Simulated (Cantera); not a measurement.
Source: NASA polynomial tables (part measured, part estimated), evaluated in Cantera. Values are per mole of reaction as written; species without (g) are pure solids or liquids, kept so even where they would boil at 1 bar. TiO: taken at fixed stoichiometry.

Cl2(g) + 2 TiCl3(g) = 2 TiCl4, with ΔH° = -529.5 kJ and ΔS° = -351.3 J/K at 300 K.

Problem. How far is the shortcut ΔG° ≈ ΔH°(300 K) − T·ΔS°(300 K) from the full temperature-dependent value at 350, 360, 370, 380, 390, 400, 410, 420, 430, 440 K?

Solution. 
| T (K) | shortcut (kJ) | full (kJ) | difference (kJ) | difference in log10 K |
|---|---|---|---|---|
| 350 | -406.5 | -407.0 | 0.4 | -0.06 |
| 360 | -403.0 | -403.6 | 0.6 | -0.09 |
| 370 | -399.5 | -400.3 | 0.8 | -0.12 |
| 380 | -396.0 | -397.1 | 1.1 | -0.15 |
| 390 | -392.5 | -393.8 | 1.3 | -0.18 |
| 400 | -389.0 | -390.6 | 1.6 | -0.21 |
| 410 | -385.5 | -387.4 | 1.9 | -0.25 |
| 420 | -382.0 | -384.2 | 2.3 | -0.28 |
| 430 | -378.4 | -381.1 | 2.6 | -0.32 |
| 440 | -374.9 | -377.9 | 3.0 | -0.36 |
The shortcut ignores the heat-capacity change of the reaction.
